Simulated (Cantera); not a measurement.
A perfectly stirred reactor is fed with CH₂O : O₂ : N₂ = 0.0026 : 0.022 : 1 (molar parts), equivalence ratio 0.12, at 2.57 atm; it is held at 1275 K, and followed from long to short residence time.

Cantera simulation using GRI-Mech 3.0 (53 species, 325 reactions); the numbers are that mechanism's predictions, not measurements.

Problem. Predict: x(CH₂O) at τ = 0.350 s; x(O₂) at τ = 0.350 s; x(H) at τ = 0.350 s; x(H₂O₂) at τ = 0.350 s; x(CH₂O) at τ = 55.0 ms; x(O₂) at τ = 55.0 ms; x(H) at τ = 55.0 ms; x(HCO) at τ = 55.0 ms; x(H₂O₂) at τ = 55.0 ms.

Solution. 
```
Property                  Value
----------------------  -------
x(CH₂O) at τ = 0.350 s  2.15e-6
x(O₂) at τ = 0.350 s     0.0190
x(H) at τ = 0.350 s     9.01e-8
x(H₂O₂) at τ = 0.350 s  8.65e-9
x(CH₂O) at τ = 55.0 ms  7.73e-6
x(O₂) at τ = 55.0 ms     0.0192
x(H) at τ = 55.0 ms     4.31e-7
x(HCO) at τ = 55.0 ms   4.64e-9
x(H₂O₂) at τ = 55.0 ms  5.32e-8
```
